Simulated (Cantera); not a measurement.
A closed system holds: 1 mol TEOS, a varied amount of H2O, 41 mol H2, at 9.40 Pa.

Method: chemical equilibrium by Gibbs-energy minimisation in Cantera with the NASA 1993 tables (ideal gas, pure condensed phases). Candidate condensed phases: C, C6H6, C7H8, C8H18, H2O, Si, SiC, SiO2; 123 gas species. The feed counts by its element totals alone. Mutual solubility and eutectic melting of coexisting phases are not modelled. The tables hold silica as quartz up to 1696 K and as liquid above; real silica turns to tridymite and cristobalite and melts near 1996 K. The numbers say what is thermodynamically allowed, not how fast it happens.

Stable condensed phases, one row left out:

```
T in K \ n(H2O) in mol
         0.72  1.6  2.5  3.4  4.3  5.2  6.1    7  7.9  8.8  9.7   11
   2148     A    A    A    A    B    B    B    B    B    B    B    B
   2073     A    A    A    A    B    B    B    B    B    B    B    B
   1998     A    A    A    A    B    B    B    B    B    B    B    B
   1923     C    C    C    C    B    B    B    B    B    B    B    B
   1848     C    C    C    D    D    B    B    B    B    B    B    B
   1773     C    C    C    D    D    B    B    B    B    B    B    B
   1623     C    C    C    D    D    B    B    E    E    E    E    E
   1548     C    C    C    D    D    B    E    E    E    E    E    E
   1473     C    C    C    D    D    E    E    E    E    E    E    E
   1398     C    C    C    D    D    E    E    E    E    E    E    E
   1323     C    C    C    D    D    E    E    E    E    E    E    E
   1248     C    C    C    F    F    F    E    E    E    E    E    E
```

A: C; B: gas only; C: C + SiC; D: SiC; E: SiO2; F: SiC + SiO2.

Problem. Give the row for 1698 K.

Solution. 0.72: C + SiC; 1.6: C + SiC; 2.5: C + SiC; 3.4: SiC; 4.3: SiC; 5.2: gas only; 6.1: gas only; 7: gas only; 7.9: gas only; 8.8: gas only; 9.7: gas only; 11: gas only.
